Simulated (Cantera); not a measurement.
Charge: 1 mol CH₂F₂, 0.43 mol HCl, equilibrated at 2900 K and 0.000710 bar.

Cantera equilibrium calculation (NASA polynomials, part measured and part estimated; ideal gas, pure solids and liquids). Candidate condensed phases: C, C₆H₆, C₇H₈, C₈H₁₈; 118 gas species. Kinetics and transport are ignored.

Base state: HF 0.376, H 0.254, F 0.141, Cl 0.111, C₃ 0.0697, C 0.0209, CF 0.0103, C₂ 0.00887 (mole fractions); condensed: gas only.

What changes in the equilibrium state with this change: CH₂F₂ replaced by CHF₃?


```
species             before     after
----------------  --------  --------
F                    0.141     0.423
HF                   0.376     0.287
Cl                   0.111     0.106
H                    0.254    0.0649
CF                  0.0103    0.0293
C₃                  0.0697    0.0594
C                   0.0209    0.0198
C₂H₂ (acetylene)   9.80e-5   5.73e-6
H₂                 0.00348  0.000226
CF₂               0.000111  0.000948
C₂H                0.00106  0.000243
CH                 1.75e-5   4.22e-6
```
